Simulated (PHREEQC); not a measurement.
Part of a PHREEQC output (ion-association model, wateq4f.dat) (species under 1e-09 mol/kgw left out):

```
Initial solution 1.

-----------------------------Solution composition------------------------------

	Elements           Molality       Moles

	Ca                8.500e-03   8.500e-03
	Cl                1.720e-02   1.720e-02
	F                 2.900e-02   2.900e-02
	K                 2.000e-04   2.000e-04

----------------------------Description of solution----------------------------

                                       pH  =   2.387      Charge balance
                                       pe  =   4.000
                        Activity of water  =   0.999
                 Ionic strength (mol/kgw)  =   3.007e-02
                       Mass of water (kg)  =   1.000e+00
                 Total alkalinity (eq/kg)  =  -2.900e-02
                       Temperature (°C)  =  25.00
                  Electrical balance (eq)  =   7.308e-11
 Percent error, 100*(Cat-|An|)/(Cat+|An|)  =   0.00
                               Iterations  =   7
                                  Total H  = 1.110414e+02
                                  Total O  = 5.550622e+01

----------------------------Distribution of species----------------------------

                                               Log       Log       Log    mole V
   Species          Molality    Activity  Molality  Activity     Gamma  cm³/mol

   H+              4.689e-03   4.098e-03    -2.329    -2.387    -0.058      0.00
   H2O             5.551e+01   9.990e-01     1.744    -0.000     0.000     18.07
Ca            8.500e-03
   Ca+2            8.339e-03   4.475e-03    -2.079    -2.349    -0.270     (0)
   CaF+            1.605e-04   1.375e-04    -3.794    -3.862    -0.067     (0)
Cl            1.720e-02
   Cl-             1.720e-02   1.453e-02    -1.764    -1.838    -0.073     (0)
F             2.900e-02
   HF              2.153e-02   2.168e-02    -1.667    -1.664     0.003     (0)
   F-              4.180e-03   3.528e-03    -2.379    -2.453    -0.074     (0)
   H2F2            1.216e-03   1.225e-03    -2.915    -2.912     0.003     (0)
   HF2-            3.477e-04   2.934e-04    -3.459    -3.532    -0.074     (0)
   CaF+            1.605e-04   1.375e-04    -3.794    -3.862    -0.067     (0)
K             2.000e-04
   K+              2.000e-04   1.689e-04    -3.699    -3.772    -0.073     (0)

------------------------------Saturation indices-------------------------------

  Phase               SI** log IAP   log K(298 K,   1 atm)

  Fluorite          3.35     -7.25  -10.60  CaF2
  H2(g)           -12.77    -15.92   -3.15  H2
  H2O(g)           -1.51     -0.00    1.51  H2O
  O2(g)           -57.64    -60.53   -2.89  O2
  Portlandite     -20.38      2.42   22.80  Ca(OH)2

**For a gas, SI = log10(fugacity). Fugacity = pressure * phi / 1 atm.
  For ideal gases, phi = 1.
```

### Question
What share of the Ca does its main species hold, and what mean charge does dissolved Ca carry?

### Answer
Ca+2 holds 98 % of the Ca; over all its species the charge per Ca is 1.98.

No solid was allowed to form. Saturation is exceeded, for instance for Fluorite; the values hold only as long as no solid forms. wateq4f.dat counts part of the HF as a dimer, H2F2, which phreeqc.dat doesn't know; its constant is uncertain. Rows of some solids may be left out of the saturation table. The pe isn't typed and stays at its default of 4, so the indices of metals, sulfur and redox gases mean little.
